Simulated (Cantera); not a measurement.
Input (Python, Cantera) and output of one run.

```python
import numpy as np
import cantera as ct

gas_names = [...]  # 109 gases of nasa_gas.yaml made of C, Cl, H, Si
cond_names = """
    C(gr) C6H6(L) C7H8(L) C8H18(L),n-octa Si(cr) Si(L) SiC(b)
""".split()


# ... load() reads the species with a 1 bar reference pressure and builds the phases ...
atoms = {
    'SiHCl3': {'Si': 1, 'H': 1, 'CL': 3},
    'C2H2': {'C': 2, 'H': 2},
    'H2': {'H': 2},
}
top_T = {'C(gr)': 4500, 'SiC(b)': 3050}  # K; cautious upper limits of use, not melting points


# ... equilibrate(T, P, feed) seeds the gas with the atoms and calls Mixture.equilibrate('TP', solver="vcs", rtol=1e-11, max_steps=5000) ...
results = []
P = 1000  # Pa
for T in [1850, 1900, 1950, 2000, 2050, 2100, 2150, 2200, 2250, 2300]:
    for m in [1.8, 3.8, 8.3, 18, 39, 83, 180, 390, 840]:
        feed = {'SiHCl3': 1, 'C2H2': 0.12, 'H2': m}  # mol
        mix = equilibrate(T, P, feed)
        results.append((T, P, feed, dict(zip(mix.species_names, mix.species_moles))))

for T, P, feed, n in results:
    print(f"{T:7g} {feed['H2']:10.4g}  " + (" + ".join(c for c in cond_names if n.get(c, 0) > 1e-12) or "gas only"))
```

Result:

```
   1850        1.8  SiC(b)
   1850        3.8  SiC(b)
   1850        8.3  SiC(b)
   1850         18  Si(L) + SiC(b)
   1850         39  Si(L) + SiC(b)
   1850         83  Si(L) + SiC(b)
   1850        180  Si(L) + SiC(b)
   1850        390  Si(L) + SiC(b)
   1850        840  Si(L) + SiC(b)
   1900        1.8  SiC(b)
   1900        3.8  SiC(b)
   1900        8.3  SiC(b)
   1900         18  Si(L) + SiC(b)
   1900         39  Si(L) + SiC(b)
   1900         83  Si(L) + SiC(b)
   1900        180  Si(L) + SiC(b)
   1900        390  Si(L) + SiC(b)
   1900        840  SiC(b)
   1950        1.8  SiC(b)
   1950        3.8  SiC(b)
   1950        8.3  SiC(b)
   1950         18  Si(L) + SiC(b)
   1950         39  Si(L) + SiC(b)
   1950         83  Si(L) + SiC(b)
   1950        180  Si(L) + SiC(b)
   1950        390  SiC(b)
   1950        840  SiC(b)
   2000        1.8  SiC(b)
   2000        3.8  SiC(b)
   2000        8.3  SiC(b)
   2000         18  Si(L) + SiC(b)
   2000         39  Si(L) + SiC(b)
   2000         83  Si(L) + SiC(b)
   2000        180  SiC(b)
   2000        390  SiC(b)
   2000        840  SiC(b)
   2050        1.8  SiC(b)
   2050        3.8  SiC(b)
   2050        8.3  SiC(b)
   2050         18  Si(L) + SiC(b)
   2050         39  Si(L) + SiC(b)
   2050         83  SiC(b)
   2050        180  SiC(b)
   2050        390  SiC(b)
   2050        840  gas only
   2100        1.8  SiC(b)
   2100        3.8  SiC(b)
   2100        8.3  SiC(b)
   2100         18  SiC(b)
   2100         39  SiC(b)
   2100         83  SiC(b)
   2100        180  SiC(b)
   2100        390  gas only
   2100        840  gas only
   2150        1.8  SiC(b)
   2150        3.8  SiC(b)
   2150        8.3  SiC(b)
   2150         18  SiC(b)
   2150         39  SiC(b)
   2150         83  SiC(b)
   2150        180  SiC(b)
   2150        390  gas only
   2150        840  gas only
   2200        1.8  SiC(b)
   2200        3.8  SiC(b)
   2200        8.3  SiC(b)
   2200         18  SiC(b)
   2200         39  SiC(b)
   2200         83  SiC(b)
   2200        180  gas only
   2200        390  gas only
   2200        840  gas only
   2250        1.8  SiC(b)
   2250        3.8  SiC(b)
   2250        8.3  SiC(b)
   2250         18  SiC(b)
   2250         39  SiC(b)
   2250         83  gas only
   2250        180  gas only
   2250        390  gas only
   2250        840  gas only
   2300        1.8  SiC(b)
   2300        3.8  SiC(b)
   2300        8.3  SiC(b)
   2300         18  SiC(b)
   2300         39  gas only
   2300         83  gas only
   2300        180  gas only
   2300        390  gas only
   2300        840  gas only
```

These are equilibrium values from Cantera (NASA tables, ideal gas, pure condensed phases), not measurements of a reactor. Mutual solubility and eutectic melting of coexisting phases are not modelled. The tables' values for SiCl3 are old estimates.
